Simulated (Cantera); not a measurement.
Predominance diagram of Cu at 802 °C against the partial pressures of O2 and F2 (log10, bar). Cantera with NASA thermochemical tables; ideal gases at 1 bar, condensed phases pure. Candidates: Cu(s), CuF2(s), CuO(s), Cu2O(s). Only these pure phases compete in this equilibrium. 

Which phase is stable at these pairs, and which metal-bearing vapour leads over it? (-11, -22); (-16, -18.3); (-3, -14.7); (-15, 0); (-18, -11); (-11, -3.7); (-11, -33)


```csv
log p(O2),log p(F2),phase,chief vapour,log p (bar)
-11,-22,Cu(s),CuF,-5.8
-16,-18.3,CuF2(s),CuF2,-4.0
-3,-14.7,CuF2(s),CuF2,-4.0
-15,0,CuF2(s),CuF2,-4.0
-18,-11,CuF2(s),CuF2,-4.0
-11,-3.7,CuF2(s),CuF2,-4.0
-11,-33,Cu(s),Cu,-9.6
```
